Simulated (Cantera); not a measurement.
**Stirred combustor or abatement burner**

A perfectly stirred reactor is fed with CH4 : O2 : N2 : CO2 = 1 : 1.82 : 8 : 0.24 (molar parts), equivalence ratio 1.1, at 500000 Pa; it is adiabatic with a 625 K inlet, and is followed from long to short residence time, starting on the burning branch (τ in s: 0.12, 0.055, 0.024, 0.011, 0.0048, 0.0021, 0.00094, 0.00042, 0.00019, 8.2e-05, 3.7e-05, 1.6e-05, 7.2e-06).

Computed with Cantera and GRI-Mech 3.0 (53 species, 325 reactions).

```
τ (s)    T (K)     x CH4      x O2   x CO2       x O   x CH2O    x CO   x H2O2
-------  -----  --------  --------  ------  --------  -------  ------  -------
0.12      2244   3.90e-6  0.000283  0.0857   3.03e-5  3.58e-7  0.0244  2.68e-8
0.055     2242   6.87e-6  0.000386  0.0856   3.88e-5  6.81e-7  0.0246  3.40e-8
0.024     2237   1.17e-5  0.000582  0.0852   5.56e-5  1.27e-6  0.0249  4.74e-8
0.011     2230   1.84e-5  0.000894  0.0847   8.32e-5  2.20e-6  0.0254  6.79e-8
0.0048    2218   2.94e-5   0.00143  0.0838  0.000132  3.80e-6  0.0261  1.01e-7
0.0021    2201   4.78e-5   0.00225  0.0825  0.000212  6.46e-6  0.0273  1.48e-7
0.00094   2179   7.90e-5   0.00342  0.0807  0.000332  1.07e-5  0.0289  2.10e-7
0.00042   2148  0.000136   0.00507  0.0782  0.000501  1.81e-5  0.0310  2.91e-7
0.00019   2109  0.000249   0.00735  0.0750  0.000710  3.12e-5  0.0337  3.93e-7
8.2e-5    2055  0.000531    0.0110  0.0701  0.000905  6.04e-5  0.0378  5.41e-7
3.7e-5     625    0.0904     0.165  0.0217    <1e-12   <1e-12  <1e-12   <1e-12
1.6e-5     625    0.0904     0.165  0.0217    <1e-12   <1e-12  <1e-12   <1e-12
7.2e-6     625    0.0904     0.165  0.0217    <1e-12   <1e-12  <1e-12   <1e-12
```
x: mole fraction; the columns are a selection and need not sum to one.
